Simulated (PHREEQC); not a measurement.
Predominance of Mn at 25 °C: total Mn 3e-08 mol/kgw, S(6) 0.00048, in an inert sodium salt; pH is set by adding NaOH or an inert acid, and the ionic strength runs from 0.011 to 0.15 mol/kgw over the map. No CO2 enters from the air. The second axis is pe, inside the stability field of water, with full redox equilibrium. The run lets Pyrochroite, MnS(Green), Pyrolusite, Manganite, Hausmannite, Bixbyite precipitate or redissolve, and no other solid.  Each point names the form that holds most of the Mn.

Model: ion-association model, wateq4f.dat, run in PHREEQC.

### Question
At pe = 2, how does the predominant form change with pH (grid from 1 to 13, step 1)?

### Answer
Mn+2 at pH 1 to 10; Hausmannite (solid) at pH 11 to 12; Bixbyite (solid) at pH 13.

Phases and species missing from the database can't appear, and slow reactions may keep a real system off this map.
